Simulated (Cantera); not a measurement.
Cantera with NASA thermochemical tables; ideal gases at 1 bar, condensed phases pure. Values are per mole of reaction as written; species without (g) are pure solids or liquids, kept so even where they would boil at 1 bar. VN, VO: taken at fixed stoichiometry.

V2O3 + 2 NO2(g) = V2O5 + 2 NO(g), with ΔH° = -217.6 kJ and ΔS° = -26.4 J/K at 300 K.

Task: How far is the shortcut ΔG° ≈ ΔH°(300 K) − T·ΔS°(300 K) from the full temperature-dependent value at 1800, 1825, 1850, 1875, 1900 K?

Result: 
```csv
T (K),shortcut (kJ),full (kJ),difference (kJ),difference in log10 K,condensed phases
1800,-170.2,-246.9,76.7,-2.23,"V2O3(s), V2O5(l)"
1825,-169.5,-248.3,78.8,-2.25,"V2O3(s), V2O5(l)"
1850,-168.9,-249.7,80.9,-2.28,"V2O3(s), V2O5(l)"
1875,-168.2,-251.1,82.9,-2.31,"V2O3(s), V2O5(l)"
1900,-167.5,-252.5,85.0,-2.34,"V2O3(s), V2O5(l)"
```
The shortcut ignores heat capacities and the phase changes listed.
